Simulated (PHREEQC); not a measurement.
Model water analysis in mg/L, 50 °C, pH 7.62, pe 12.1:

| constituent | mg/L |
|---|---|
| Na | 2380 |
| K | 15.7 |
| Ca | 465 |
| Mg | 116 |
| Cl | 4450 |
| S(6) as SO4 | 566 |
| Alkalinity as HCO3 | 9.27 |
| Si as SiO2 | 52.2 |
| Sr | 122 |
| Ba | 2.75 |
| Cd | 6.82 |

Valence states are taken as typed.

The numbers come from PHREEQC with the ion-association model, phreeqc.dat.

Each row changes one thing in this solution. No solid was allowed to form.

```tsv
case	SO4-2 (mol/kgw)	CaSO4 (mol/kgw)	NaSO4- (mol/kgw)	MgSO4 (mol/kgw)	SrSO4 (mol/kgw)	HCO3- (mol/kgw)	SI of Otavite (CdCO3)	SI of Chalcedony (SiO2)
as made	0.00367	0.000815	0.000671	0.000661	0.000117	0.000108	-0.07	+0.27
S(6) from 566 to 283 mg/L	(withheld)	0.000419	0.000332	0.000352	6.08e-5	0.000107	-0.07	+0.27
Cd from 6.82 to 20.5 mg/L	0.00367	0.000814	0.000671	(withheld)	0.000117	0.000107	+0.40	+0.27
temperature from 50 to 15 °C at the same typed pH	0.00404	0.000791	0.000637	0.000371	9.98e-5	0.000131	(withheld)	+0.63
```

Q: Some entries are withheld; supply them.

A: 
- S(6) from 566 to 283 mg/L, SO4-2 (mol/kgw): 0.00180
- Cd from 6.82 to 20.5 mg/L, MgSO4 (mol/kgw): 0.000660
- temperature from 50 to 15 °C at the same typed pH, SI of Otavite (CdCO3): -0.18

Species that the database lacks are ignored. Some of these states are supersaturated (in Barite, Celestite, for instance). At this temperature some constants are extrapolated from 25 °C, and those without enthalpy data are left unchanged.
